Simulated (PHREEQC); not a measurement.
Part of a PHREEQC output (ion-association model, phreeqc.dat) (species under 1e-09 mol/kgw left out):

```
Initial solution 1.

-----------------------------Solution composition------------------------------

	Elements           Molality       Moles

	Al                2.300e-04   2.300e-04
	C(4)              2.400e-05   2.400e-05
	N(5)              4.090e-03   4.090e-03

----------------------------Description of solution----------------------------

                                       pH  =   2.499      Charge balance
                                       pe  =   4.000
    Specific Conductance (µS/cm,  70°C)  = 3173
                        Density (g/cm³)  =   0.97790
                               Volume (L)  =   1.02287
                        Activity of water  =   1.000
                 Ionic strength (mol/kgw)  =   4.765e-03
                       Mass of water (kg)  =   1.000e+00
                 Total alkalinity (eq/kg)  =  -3.400e-03
                       Total CO2 (mol/kg)  =   2.400e-05
                       Temperature (°C)  =  70.00
                  Electrical balance (eq)  =   2.537e-17
 Percent error, 100*(Cat-|An|)/(Cat+|An|)  =   0.00
                               Iterations  =  13
                                  Total H  = 1.110158e+02
                                  Total O  = 5.551854e+01

----------------------------Distribution of species----------------------------

                                               Log       Log       Log    mole V
   Species          Molality    Activity  Molality  Activity     Gamma  cm³/mol

   H+              3.408e-03   3.167e-03    -2.468    -2.499    -0.032      0.00
   H2O             5.551e+01   9.999e-01     1.744    -0.000     0.000     18.43
Al            2.300e-04
   Al+3            2.225e-04   1.150e-04    -3.653    -3.939    -0.287    -45.55
   AlOH+2          7.198e-06   5.252e-06    -5.143    -5.280    -0.137    -29.61
   Al(OH)2+        2.883e-07   2.664e-07    -6.540    -6.574    -0.034     (0)
C(4)          2.400e-05
   CO2             2.400e-05   2.402e-05    -4.620    -4.619     0.000     36.77
   HCO3-           4.034e-09   3.728e-09    -8.394    -8.428    -0.034     25.77
N(5)          4.090e-03
   NO3-            4.090e-03   3.765e-03    -2.388    -2.424    -0.036     31.93

------------------------------Saturation indices-------------------------------

  Phase               SI** log IAP   log K(343 K,   1 atm)

  Al(OH)3(a)       -4.69      3.56    8.25  Al(OH)3
  CO2(g)           -2.77     -4.62   -1.85  CO2
  Gibbsite         -2.36      3.56    5.92  Al(OH)3
  H2(g)           -13.18    -16.32   -3.14  H2
  H2O(g)           -0.52     -0.00    0.51  H2O
  O2(g)           -44.04    -47.13   -3.09  O2

**For a gas, SI = log10(fugacity). Fugacity = pressure * phi / 1 atm.
  For ideal gases, phi = 1.
```

### Question
What share of the Al does its main species hold, and what mean charge does dissolved Al carry?

### Answer
Al+3 holds 97 % of the Al; over all its species the charge per Al is 2.97.

This is a speciation only: nothing precipitates in the calculation. Away from 25 °C the constants follow the database's enthalpies or fits; those with neither stay at their 25 °C values. Rows of some solids may be left out of the saturation table. The pe isn't typed and stays at its default of 4, so the indices of metals, sulfur and redox gases mean little. Solids whose constants lack an enthalpy keep their 25 °C log K in the table.
